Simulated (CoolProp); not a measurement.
The fluid at 306.69 K and 1.39 MPa (liquid) is heated at constant pressure to 450.6 K. The same conditions are run with several fluids, on thermodynamics alone (safety and materials aside).

The numbers come from the reference Helmholtz-energy equation of state of each fluid (tetrahydrofuran: Fiedler 2023; dodecamethylpentasiloxane (MD3M): Thol 2019; R123: Younglove 1994; acetone: Lemmon 2006) in CoolProp.

Task: Rank tetrahydrofuran, dodecamethylpentasiloxane (MD3M), R123, acetone by heat (kJ/kg), highest first.

Result: acetone (698), tetrahydrofuran (609), dodecamethylpentasiloxane (MD3M) (271), R123 (266)

```tsv
fluid	final phase	final density (kg/m³)
tetrahydrofuran	gas	33.1
dodecamethylpentasiloxane (MD3M)	liquid	722
R123	gas	67.0
acetone	gas	27.3
```
